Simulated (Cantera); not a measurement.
## Adiabatic ignition

An adiabatic, constant-pressure homogeneous reactor starts with 12.5 % CH3OH, 23.7 % O2, 63.9 % N2, at 1598 K and 3.80 bar.

Cantera simulation using GRI-Mech 3.0 (53 species, 325 reactions); the numbers are that mechanism's predictions, not measurements. GRI-Mech 3.0 was tuned for natural gas; its chemistry of methanol as a main component is partial and can be far from experiment.

| t (s) | T (K) | x CH3OH | x O2 | x CH2O | x H2O2 | x NO | x CH2CO | x C2H2 |
|---|---|---|---|---|---|---|---|---|
| 1.00e-6 | 1598 | 0.124 | 0.236 | 9.46e-5 | 3.14e-7 | <1e-12 | 4.36e-12 | 3.19e-11 |
| 3.05e-6 | 1598 | 0.124 | 0.236 | 0.000377 | 7.57e-6 | <1e-12 | 4.77e-11 | 1.03e-10 |
| 9.32e-6 | 1601 | 0.121 | 0.235 | 0.00242 | 0.000111 | 1.85e-12 | 8.45e-10 | 4.21e-10 |
| 2.85e-5 | 2027 | 0.0191 | 0.155 | 0.0253 | 0.000345 | 8.05e-9 | 3.55e-6 | 2.17e-7 |
| 8.69e-5 | 2888 | <1e-12 | 0.0575 | 6.96e-10 | 1.32e-6 | 0.00216 | <1e-12 | <1e-12 |
| 0.000265 | 2882 | <1e-12 | 0.0549 | 6.98e-10 | 1.28e-6 | 0.00819 | <1e-12 | <1e-12 |
| 0.000809 | 2874 | <1e-12 | 0.0517 | 7.00e-10 | 1.23e-6 | 0.0156 | <1e-12 | <1e-12 |
| 0.00247 | 2873 | <1e-12 | 0.0511 | 7.01e-10 | 1.22e-6 | 0.0171 | <1e-12 | <1e-12 |
| 0.00754 | 2873 | <1e-12 | 0.0511 | 7.01e-10 | 1.22e-6 | 0.0171 | <1e-12 | <1e-12 |
| 0.0230 | 2873 | <1e-12 | 0.0511 | 7.01e-10 | 1.22e-6 | 0.0171 | <1e-12 | <1e-12 |
| 0.0703 | 2873 | <1e-12 | 0.0511 | 7.01e-10 | 1.22e-6 | 0.0171 | <1e-12 | <1e-12 |
| 0.215 | 2873 | <1e-12 | 0.0511 | 7.01e-10 | 1.22e-6 | 0.0171 | <1e-12 | <1e-12 |
| 0.655 | 2873 | <1e-12 | 0.0511 | 7.01e-10 | 1.22e-6 | 0.0171 | <1e-12 | <1e-12 |
| 2.00 | 2873 | <1e-12 | 0.0511 | 7.01e-10 | 1.22e-6 | 0.0171 | <1e-12 | <1e-12 |
x: mole fraction; the columns are a selection and need not sum to one.

* **time of steepest temperature rise**: 29.2 µs
* **temperature at 2.00 s**: 2873 K
* **equilibrium temperature**: 2873 K
* **x(CH3OH) at 2.00 s**: <1e-12 (gas-phase equilibrium <1e-12)
* **x(O2) at 2.00 s**: 0.0511 (gas-phase equilibrium 0.0511)
* **x(CH2O) at 2.00 s**: 7.01e-10 (gas-phase equilibrium 7.01e-10)
